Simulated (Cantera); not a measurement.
An isothermal, constant-pressure homogeneous reactor starts with CH₂O : O₂ : N₂ = 0.0047 : 0.054 : 1 (molar parts), at 1225 K and 17.0 bar.

Computed with Cantera and GRI-Mech 3.0 (53 species, 325 reactions). The pressure lies above the range GRI-Mech 3.0 was tuned for (to about 10 atm).

x: mole fraction; the columns are a selection and need not sum to one.

```json
[
 {"t (s)": "3.00e-5", "x CH₂O": "0.00440", "x O₂": "0.0510", "x H₂O": "1.45e-5", "x CO": "4.29e-5", "x H₂O₂": "1.07e-5", "x C₂H₆": "<1e-12", "x HO₂": "2.51e-5"},
 {"t (s)": "0.000169", "x CH₂O": "0.00118", "x O₂": "0.0492", "x H₂O": "0.00272", "x CO": "0.00318", "x H₂O₂": "0.000175", "x C₂H₆": "<1e-12", "x HO₂": "0.000129"},
 {"t (s)": "0.000949", "x CH₂O": "1.52e-6", "x O₂": "0.0485", "x H₂O": "0.00424", "x CO": "0.00392", "x H₂O₂": "7.45e-7", "x C₂H₆": "<1e-12", "x HO₂": "9.22e-6"},
 {"t (s)": "0.00533", "x CH₂O": "1.57e-12", "x O₂": "0.0481", "x H₂O": "0.00439", "x CO": "0.00320", "x H₂O₂": "2.37e-7", "x C₂H₆": "<1e-12", "x HO₂": "5.21e-6"},
 {"t (s)": "0.0300", "x CH₂O": "<1e-12", "x O₂": "0.0473", "x H₂O": "0.00443", "x CO": "?", "x H₂O₂": "?", "x C₂H₆": "<1e-12", "x HO₂": "?"},
 {"t (s)": "0.169", "x CH₂O": "<1e-12", "x O₂": "0.0466", "x H₂O": "0.00444", "x CO": "0.000121", "x H₂O₂": "2.75e-9", "x C₂H₆": "<1e-12", "x HO₂": "5.27e-7"},
 {"t (s)": "0.949", "x CH₂O": "<1e-12", "x O₂": "0.0466", "x H₂O": "0.00444", "x CO": "3.22e-9", "x H₂O₂": "1.28e-10", "x C₂H₆": "<1e-12", "x HO₂": "2.48e-9"},
 {"t (s)": "5.33", "x CH₂O": "<1e-12", "x O₂": "0.0466", "x H₂O": "0.00444", "x CO": "1.56e-10", "x H₂O₂": "1.18e-10", "x C₂H₆": "<1e-12", "x HO₂": "2.43e-9"},
 {"t (s)": "30.0", "x CH₂O": "<1e-12", "x O₂": "0.0466", "x H₂O": "0.00444", "x CO": "1.56e-10", "x H₂O₂": "1.18e-10", "x C₂H₆": "<1e-12", "x HO₂": "2.43e-9"}
]
```

Q: Complete the blanks.

A: 
- 0.0300, x CO: 0.00150
- 0.0300, x H₂O₂: 7.41e-8
- 0.0300, x HO₂: 2.89e-6
